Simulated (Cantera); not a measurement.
Input: 1 mol Si, 0.041 mol H₂O, 24 mol H₂.

Cantera equilibrium calculation (NASA polynomials, part measured and part estimated; ideal gas, pure solids and liquids). Candidate condensed phases: H₂O, Si, SiO₂; 18 gas species. Mutual solubility and eutectic melting of coexisting phases are not modelled. The tables hold silica as quartz up to 1696 K and as liquid above; real silica turns to tridymite and cristobalite and melts near 1996 K. Gases not in the tables: Si(OH)₄. Equilibrium is a limit: real reactors are often held back by kinetics, nucleation or transport.

What condenses at these points (T in K, P in Pa): (1673, 1600); (2073, 63); (1173, 1600); (2073, 2.5); (1973, 1000000)?


| T (K) | P in Pa | condensed phases | Si condensed (%) |
|---|---|---|---|
| 1673 | 1600 | Si | 95.8 |
| 2073 | 63 | gas only | 0.0 |
| 1173 | 1600 | Si + SiO₂ | 100.0 |
| 2073 | 2.5 | gas only | 0.0 |
| 1973 | 1000000 | Si | 95.7 |
